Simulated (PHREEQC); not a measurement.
A solution holds 0.026 mol MgCl2, 6.4e-05 mol Na2HPO4 and 1.6 mol NaCl per kg of water, at 81 °C. Closed to the air; pH follows from the charge balance.

Computed with PHREEQC (ion-association model, wateq4f.dat).

Each row changes one thing in this solution. Precipitation was switched off in this run.

```json
[
 {"case": "as made", "pH": "6.68", "MgHPO4 (mol/kgw)": "2.04e-5", "HPO4-2 (mol/kgw)": "1.88e-5", "MgOH+ (mol/kgw)": "1.38e-5", "H2PO4- (mol/kgw)": "9.42e-6", "NaHPO4- (mol/kgw)": "8.23e-6", "SI of Halite (NaCl)": "-1.68", "SI of Brucite (Mg(OH)2)": "-2.50"},
 {"case": "Na2HPO4 replaced by Na3PO4 at the same molality", "pH": "7.26", "MgHPO4 (mol/kgw)": "2.30e-5", "HPO4-2 (mol/kgw)": "2.13e-5", "MgOH+ (mol/kgw)": "___", "H2PO4- (mol/kgw)": "___", "NaHPO4- (mol/kgw)": "9.31e-6", "SI of Halite (NaCl)": "-1.68", "SI of Brucite (Mg(OH)2)": "-1.35"},
 {"case": "temperature from 81 to 5 °C", "pH": "7.84", "MgHPO4 (mol/kgw)": "___", "HPO4-2 (mol/kgw)": "2.85e-5", "MgOH+ (mol/kgw)": "4.81e-7", "H2PO4- (mol/kgw)": "1.77e-6", "NaHPO4- (mol/kgw)": "1.61e-5", "SI of Halite (NaCl)": "-1.46", "SI of Brucite (Mg(OH)2)": "___"},
 {"case": "NaCl left out", "pH": "6.62", "MgHPO4 (mol/kgw)": "4.07e-5", "HPO4-2 (mol/kgw)": "6.17e-6", "MgOH+ (mol/kgw)": "1.35e-5", "H2PO4- (mol/kgw)": "8.70e-6", "NaHPO4- (mol/kgw)": "5.61e-10", "SI of Halite (NaCl)": "-7.09", "SI of Brucite (Mg(OH)2)": "-2.46"},
 {"case": "diluted 10-fold with water", "pH": "6.68", "MgHPO4 (mol/kgw)": "9.93e-7", "HPO4-2 (mol/kgw)": "2.51e-6", "MgOH+ (mol/kgw)": "1.33e-6", "H2PO4- (mol/kgw)": "2.48e-6", "NaHPO4- (mol/kgw)": "2.17e-7", "SI of Halite (NaCl)": "-3.56", "SI of Brucite (Mg(OH)2)": "-3.43"}
]
```

### Question
Some entries are withheld; supply them.

### Answer

- Na2HPO4 replaced by Na3PO4 at the same molality, MgOH+ (mol/kgw): 5.21e-5
- Na2HPO4 replaced by Na3PO4 at the same molality, H2PO4- (mol/kgw): 2.82e-6
- temperature from 81 to 5 °C, MgHPO4 (mol/kgw): 1.37e-5
- temperature from 81 to 5 °C, SI of Brucite (Mg(OH)2): -4.66

The ionic strength passes 0.7 mol/kgw, the rough limit of the ion-association models, in as made; Na2HPO4 replaced by Na3PO4 at the same molality; temperature from 81 to 5 °C. Species that the database lacks are ignored. H3PO4, which wateq4f.dat lacks, is added to it with the constant of phreeqc.dat. Away from 25 °C the constants follow the database's enthalpies or fits; those with neither stay at their 25 °C values.
